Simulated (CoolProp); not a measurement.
The fluid at 298.15 K and 12.2 MPa flows at 16 m/s in a round tube of 1 mm bore and 15 µm roughness, fully developed (64/Re and Nu = 3.66 if laminar; Colebrook and Gnielinski if turbulent). The same conditions are run with several fluids, on thermodynamics alone (safety and materials aside).

Model: reference Helmholtz-energy equation of state of each fluid (CHF3 (R23): Penoncello 2003; R227EA: Lemmon 2016; isobutane: Bücker 2006; R143a: Lemmon and Jacobsen 2000; sulfur hexafluoride: Guder 2009), in CoolProp.

### Question
Rank CHF3 (R23), R227EA, isobutane, R143a, sulfur hexafluoride by Reynolds number, highest first.

### Answer
CHF3 (R23) (181000), sulfur hexafluoride (138000), R143a (120000), R227EA (76600), isobutane (50700)

```csv
fluid,Darcy friction factor,pressure drop (Pa/m),heat-transfer coefficient (W/(m² K)),mass flow (kg/h)
CHF3 (R23),0.0439,5670000,96300,45.6
R227EA,0.0443,8280000,49700,66.1
isobutane,0.0446,3260000,45400,25.9
R143a,0.0441,5680000,73100,45.6
sulfur hexafluoride,0.0440,8700000,70600,69.9
```

Transport values come from each fluid's own correlations; those of R227EA, R143a are estimates that may be off by 10 % or more.
